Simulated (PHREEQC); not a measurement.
Make-up at 20 °C: 0.00019 mol H2S, 0.00054 mol NaCl and 0.00088 mol FeCl2 per kg of water. Closed to the air; pH follows from the charge balance.

All values are PHREEQC results (ion-association model, wateq4f.dat), not measurements.

**Question.** Give the saturation index SI = log(IAP/K) of FeS(ppt) (FeS), Mackinawite (FeS), before anything precipitates. Which could form?

**Answer.** FeS(ppt) +0.20; Mackinawite +0.93. Supersaturated: FeS(ppt), Mackinawite. (pH 5.10.)
